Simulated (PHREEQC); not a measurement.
PHREEQC input (ion-association model, phreeqc.dat):

```
SOLUTION 1
  temp 25
  units mg/L
  pH 2.79
  pe 11.9
  Na 1960
  K 0.972
  Ca 134
  Mg 152
  Cl 362
  S(6) 4710 as SO4
  Cu(2) 4.87
  Ba 2.75
  Fe(3) 25.4
  Al 12.8
END
```

Output (species under 1e-12 mol/kgw left out):

```
Initial solution 1.

-----------------------------Solution composition------------------------------

	Elements           Molality       Moles

	Al                4.779e-04   4.779e-04
	Ba                2.017e-05   2.017e-05
	Ca                3.368e-03   3.368e-03
	Cl                1.029e-02   1.029e-02
	Cu(2)             7.721e-05   7.721e-05
	Fe(3)             4.582e-04   4.582e-04
	K                 2.504e-05   2.504e-05
	Mg                6.298e-03   6.298e-03
	Na                8.589e-02   8.589e-02
	S(6)              4.939e-02   4.939e-02

----------------------------Description of solution----------------------------

                                       pH  =   2.790
                                       pe  =  11.900
    Specific Conductance (µS/cm,  25°C)  = 8946
                        Density (g/cm³)  =   1.00365
                               Volume (L)  =   1.00376
                        Activity of water  =   0.997
                 Ionic strength (mol/kgw)  =   1.334e-01
                       Mass of water (kg)  =   1.000e+00
                 Total alkalinity (eq/kg)  =  -5.423e-03
                       Temperature (°C)  =  25.00
                  Electrical balance (eq)  =   3.682e-03
 Percent error, 100*(Cat-|An|)/(Cat+|An|)  =   2.00
                               Iterations  =   8
                                  Total H  = 1.110170e+02
                                  Total O  = 5.570382e+01

----------------------------Distribution of species----------------------------

                                               Log       Log       Log    mole V
   Species          Molality    Activity  Molality  Activity     Gamma  cm³/mol

   H+              1.993e-03   1.622e-03    -2.700    -2.790    -0.090      0.00
   OH-             8.421e-12   6.225e-12   -11.075   -11.206    -0.131     -3.65
   H2O             5.551e+01   9.975e-01     1.744    -0.001     0.000     18.07
Al            4.779e-04
   AlSO4+          3.160e-04   2.392e-04    -3.500    -3.621    -0.121     (0)
   Al(SO4)2-       1.220e-04   9.237e-05    -3.913    -4.034    -0.121     (0)
   Al+3            3.963e-05   6.194e-06    -4.402    -5.208    -0.806    -40.99
   AlOH+2          1.072e-07   3.784e-08    -6.970    -7.422    -0.452    -27.04
   AlHSO4+2        1.002e-07   3.440e-08    -6.999    -7.463    -0.464     (0)
   Al(OH)2+        2.367e-10   1.824e-10    -9.626    -9.739    -0.113     (0)
Ba            2.017e-05
   BaSO4           1.334e-05   1.375e-05    -4.875    -4.862     0.013     (0)
   Ba+2            6.834e-06   2.247e-06    -5.165    -5.648    -0.483    -11.89
Ca            3.368e-03
   Ca+2            1.904e-03   6.854e-04    -2.720    -3.164    -0.444    -17.35
   CaSO4           1.443e-03   1.488e-03    -2.841    -2.827     0.013      7.50
   CaHSO4+         2.073e-05   1.587e-05    -4.683    -4.799    -0.116     (0)
Cl            1.029e-02
   Cl-             1.028e-02   7.668e-03    -1.988    -2.115    -0.127     18.38
   FeCl+2          1.274e-06   4.360e-07    -5.895    -6.360    -0.466     (0)
   CuCl+           4.129e-07   3.090e-07    -6.384    -6.510    -0.126      1.02
   FeCl2+          1.953e-08   1.494e-08    -7.709    -7.826    -0.116     (0)
   CuCl2           1.234e-09   1.272e-09    -8.909    -8.895     0.013     31.02
   FeCl3           1.111e-11   1.145e-11   -10.954   -10.941     0.013     (0)
Cu(2)         7.721e-05
   Cu+2            4.059e-05   1.497e-05    -4.392    -4.825    -0.433    -25.88
   CuSO4           3.620e-05   3.733e-05    -4.441    -4.428     0.013     13.09
   CuCl+           4.129e-07   3.090e-07    -6.384    -6.510    -0.126      1.02
   CuCl2           1.234e-09   1.272e-09    -8.909    -8.895     0.013     31.02
   CuOH+           1.230e-10   9.208e-11    -9.910   -10.036    -0.126     (0)
Fe(3)         4.582e-04
   FeSO4+          3.296e-04   2.521e-04    -3.482    -3.598    -0.116     (0)
   Fe(SO4)2-       8.798e-05   6.736e-05    -4.056    -4.172    -0.116     (0)
   FeOH+2          2.185e-05   7.477e-06    -4.661    -5.126    -0.466     (0)
   Fe+3            1.205e-05   1.883e-06    -4.919    -5.725    -0.806     (0)
   FeHSO4+2        3.188e-06   1.095e-06    -5.497    -5.961    -0.464     (0)
   Fe(OH)2+        1.976e-06   1.523e-06    -5.704    -5.817    -0.113     (0)
   FeCl+2          1.274e-06   4.360e-07    -5.895    -6.360    -0.466     (0)
   Fe2(OH)2+4      1.081e-07   1.505e-09    -6.966    -8.823    -1.856     (0)
   FeCl2+          1.953e-08   1.494e-08    -7.709    -7.826    -0.116     (0)
   Fe3(OH)4+5      3.810e-10   4.788e-13    -9.419   -12.320    -2.901     (0)
   Fe(OH)3         1.170e-10   1.207e-10    -9.932    -9.918     0.013     (0)
   FeCl3           1.111e-11   1.145e-11   -10.954   -10.941     0.013     (0)
K             2.504e-05
   K+              2.313e-05   1.718e-05    -4.636    -4.765    -0.129      9.28
   KSO4-           1.912e-06   1.474e-06    -5.718    -5.831    -0.113     34.42
Mg            6.298e-03
   MgSO4           3.226e-03   3.327e-03    -2.491    -2.478     0.013      5.84
   Mg+2            3.072e-03   1.162e-03    -2.513    -2.935    -0.422    -21.05
   MgOH+           3.302e-12   2.595e-12   -11.481   -11.586    -0.105     (0)
Na            8.589e-02
   Na+             8.095e-02   6.224e-02    -1.092    -1.206    -0.114     -1.03
   NaSO4-          4.942e-03   3.809e-03    -2.306    -2.419    -0.113     16.77
S(6)          4.939e-02
   SO4-2           3.613e-02   1.221e-02    -1.442    -1.913    -0.471     15.77
   NaSO4-          4.942e-03   3.809e-03    -2.306    -2.419    -0.113     16.77
   MgSO4           3.226e-03   3.327e-03    -2.491    -2.478     0.013      5.84
   HSO4-           2.515e-03   1.926e-03    -2.599    -2.715    -0.116     40.58
   CaSO4           1.443e-03   1.488e-03    -2.841    -2.827     0.013      7.50
   FeSO4+          3.296e-04   2.521e-04    -3.482    -3.598    -0.116     (0)
   AlSO4+          3.160e-04   2.392e-04    -3.500    -3.621    -0.121     (0)
   Al(SO4)2-       1.220e-04   9.237e-05    -3.913    -4.034    -0.121     (0)
   Fe(SO4)2-       8.798e-05   6.736e-05    -4.056    -4.172    -0.116     (0)
   CuSO4           3.620e-05   3.733e-05    -4.441    -4.428     0.013     13.09
   CaHSO4+         2.073e-05   1.587e-05    -4.683    -4.799    -0.116     (0)
   BaSO4           1.334e-05   1.375e-05    -4.875    -4.862     0.013     (0)
   FeHSO4+2        3.188e-06   1.095e-06    -5.497    -5.961    -0.464     (0)
   KSO4-           1.912e-06   1.474e-06    -5.718    -5.831    -0.113     34.42
   AlHSO4+2        1.002e-07   3.440e-08    -6.999    -7.463    -0.464     (0)

------------------------------Saturation indices-------------------------------

  Phase               SI** log IAP   log K(298 K,   1 atm)

  Al(OH)3(a)       -7.64      3.16   10.80  Al(OH)3
  Alunite          -6.08     -7.48   -1.40  KAl3(SO4)2(OH)6
  Barite            2.28     -7.56   -9.84  BaSO4
  Fe(OH)3(a)       -2.25      2.64    4.89  Fe(OH)3
  Gibbsite         -4.95      3.16    8.11  Al(OH)3
  Goethite          3.64      2.64   -1.00  FeOOH
  Gypsum           -0.50     -5.08   -4.58  CaSO4:2H2O
  H2(g)           -29.43    -32.53   -3.10  H2
  H2O(g)           -1.50     -0.00    1.50  H2O
  Halite           -4.89     -3.32    1.57  NaCl
  Hematite          9.29      5.29   -4.01  Fe2O3
  Jarosite-K        0.18     -9.03   -9.21  KFe3(SO4)2(OH)6
  O2(g)           -24.43    -27.32   -2.89  O2
  Sylvite          -7.78     -6.88    0.90  KCl

**For a gas, SI = log10(fugacity). Fugacity = pressure * phi / 1 atm.
  For ideal gases, phi = 1.
```

Precipitation was switched off in this run. Examples of supersaturated solids here: Barite, Jarosite-K. Others may be too. Rows of some solids may be left out of the saturation table.
